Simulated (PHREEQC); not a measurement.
Model water analysis in mg/kgw, 25 °C, pH 6.69, pe 10.5:

| constituent | mg/kgw |
|---|---|
| Na | 9130 |
| K | 180 |
| Ca | 560 |
| Mg | 459 |
| Cl | 16200 |
| S(6) as SO4 | 416 |
| Alkalinity as HCO3 | 73.8 |
| Sr | 16.9 |
| Cu(2) | 157 |
| Br | 892 |
| N(5) as NO3 | 313 |

Valence states are taken as typed.

Computed with PHREEQC (ion-association model, wateq4f.dat).

### Question
Give the saturation index SI = log(IAP/K) of Brucite (Mg(OH)2), Malachite (Cu2(OH)2CO3), Magnesite (MgCO3), Brochantite (Cu4(OH)6SO4), Halite (NaCl), Epsomite (MgSO4:7H2O), Tenorite (CuO), before anything precipitates. Which could form?

### Answer
Brucite -5.74; Malachite +3.92; Magnesite -1.82; Brochantite +7.36; Halite -2.67; Epsomite -3.49; Tenorite +2.23. Supersaturated: Malachite, Brochantite, Tenorite. (pH 6.69.)
